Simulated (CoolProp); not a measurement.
The fluid at 293.15 K and 0.0459 MPa is throttled through a valve to 0.0181 MPa with no heat exchange. The same conditions are run with several fluids, on thermodynamics alone (safety and materials aside).

Model: reference Helmholtz-energy equation of state of each fluid (isopentane: Lemmon 2006; cyclopropane: Polt 1992; R410A: Lemmon 2003; propane: Lemmon 2009; 1-butene: Lemmon 2005), in CoolProp. The equations of Platzer and Polt are older, rougher fits. Blends and air are pseudo-pure fits.

```csv
fluid,temperature change (K),final density (kg/m³)
isopentane,(withheld),(withheld)
cyclopropane,(withheld),(withheld)
R410A,(withheld),0.541
propane,-0.5,(withheld)
1-butene,(withheld),(withheld)
```

Problem. Complete the blanks.

Solution. 
- isopentane, temperature change (K): -0.9
- isopentane, final density (kg/m³): 0.542
- cyclopropane, temperature change (K): -0.7
- cyclopropane, final density (kg/m³): 0.314
- R410A, temperature change (K): -0.6
- propane, final density (kg/m³): 0.329
- 1-butene, temperature change (K): -0.8
- 1-butene, final density (kg/m³): 0.420
